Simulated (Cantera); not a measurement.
A closed system holds: 1 mol SiC, 0.55 mol CO2, 5.4 mol N2, equilibrated at 133 Pa.

These are equilibrium values from Cantera (NASA tables, ideal gas, pure condensed phases), not measurements of a reactor. Candidate condensed phases: C, Si, SiC, SiO2, Si2N2O, Si3N4; 34 gas species. The tables' values for SiN are old estimates; treat these amounts as uncertain. The numbers say what is thermodynamically allowed, not how fast it happens. All values below are at 1900 K.

Base state: N2 0.829, CO 0.128, SiO 0.0410, Si 0.00233, Si2C 4.08e-5, SiN 2.59e-5 (mole fractions); condensed: SiC(s).

What changes in the equilibrium state with this change: pressure from 133 Pa to 83000 Pa?


| species | before | after |
|---|---|---|
| N2 | 0.829 | 0.850 |
| CO | 0.128 | 0.148 |
| SiO | 0.0410 | 0.00202 |
| Si2C | 4.08e-5 | 1.35e-8 |
| Si | 0.00233 | 7.71e-7 |
| SiN | 2.59e-5 | 2.17e-7 |
| SiC(s), mol | 0.717 | 0.637 |
| Si2N2O(s), mol | 0 | 0.175 |
Mutual solubility and eutectic melting of coexisting phases are not modelled.
